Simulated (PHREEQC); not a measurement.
PHREEQC input (ion-association model, phreeqc.dat):

```
SOLUTION 1
  temp 21
  units mmol/kgw
  pH 7 charge
  F 0.56
  N(-3) 0.28
END
```

Output (species under 1e-12 mol/kgw left out):

```
Initial solution 1.

-----------------------------Solution composition------------------------------

	Elements           Molality       Moles

	F                 5.600e-04   5.600e-04
	N(-3)             2.800e-04   2.800e-04

----------------------------Description of solution----------------------------

                                       pH  =   3.769      Charge balance
                                       pe  =   4.000
    Specific Conductance (µS/cm,  21°C)  = 95
                        Density (g/cm³)  =   0.99800
                               Volume (L)  =   1.00202
                        Activity of water  =   1.000
                 Ionic strength (mol/kgw)  =   4.544e-04
                       Mass of water (kg)  =   1.000e+00
                 Total alkalinity (eq/kg)  =  -2.800e-04
                       Temperature (°C)  =  21.00
                  Electrical balance (eq)  =   1.957e-16
 Percent error, 100*(Cat-|An|)/(Cat+|An|)  =   0.00
                               Iterations  =   8
                                  Total H  = 1.110138e+02
                                  Total O  = 5.550622e+01

----------------------------Distribution of species----------------------------

                                               Log       Log       Log    mole V
   Species          Molality    Activity  Molality  Activity     Gamma  cm³/mol

   H+              1.744e-04   1.704e-04    -3.758    -3.769    -0.010      0.00
   OH-             4.459e-11   4.352e-11   -10.351   -10.361    -0.011     -4.29
   H2O             5.551e+01   1.000e+00     1.744    -0.000     0.000     18.05
F             5.600e-04
   F-              4.542e-04   4.433e-04    -3.343    -3.353    -0.011     -1.38
   HF              1.054e-04   1.055e-04    -3.977    -3.977     0.000     12.31
   HF2-            1.778e-07   1.735e-07    -6.750    -6.761    -0.011     21.86
N(-3)         2.800e-04
   NH4+            2.800e-04   2.732e-04    -3.553    -3.563    -0.011     17.82
   NH3             6.863e-10   6.863e-10    -9.164    -9.163     0.000     24.24

------------------------------Saturation indices-------------------------------

  Phase               SI** log IAP   log K(294 K,   1 atm)

  H2(g)           -15.58    -18.67   -3.09  H2
  H2O(g)           -1.61     -0.00    1.61  H2O
  NH3(g)          -11.04     -9.16    1.88  NH3
  O2(g)           -53.49    -56.35   -2.86  O2

**For a gas, SI = log10(fugacity). Fugacity = pressure * phi / 1 atm.
  For ideal gases, phi = 1.
```

This is a speciation only: nothing precipitates in the calculation. Species that the database lacks are ignored. Rows of some solids may be left out of the saturation table. The pe isn't typed and stays at its default of 4, so the indices of metals, sulfur and redox gases mean little.
